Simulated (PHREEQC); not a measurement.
0.4 g of hydrous ferric oxide (600 m²/g; 0.2 weak and 0.005 strong sites per Fe, Dzombak-Morel constants, diffuse double layer) in 1 kg of water with 0.1 mol/kgw of an inert sodium salt and 0.00035 mol/kgw NaAsO2, at 25 °C; the pH is set by adding NaOH or the inert anion's acid. The system is closed to oxygen. The system is closed to CO2. Nothing may precipitate in this run.

The numbers come from PHREEQC with the ion-association model, wateq4f.dat.

### Question
Predict surface charge σ (C/m²) at pH = 3.5, 4.5.

### Answer
```tsv
pH	surface charge σ (C/m²)
3.5	0.248
4.5	0.198
```

Complexes and solids missing from the database can't appear. The oxide is taken as insoluble; below pH 4 it would dissolve.
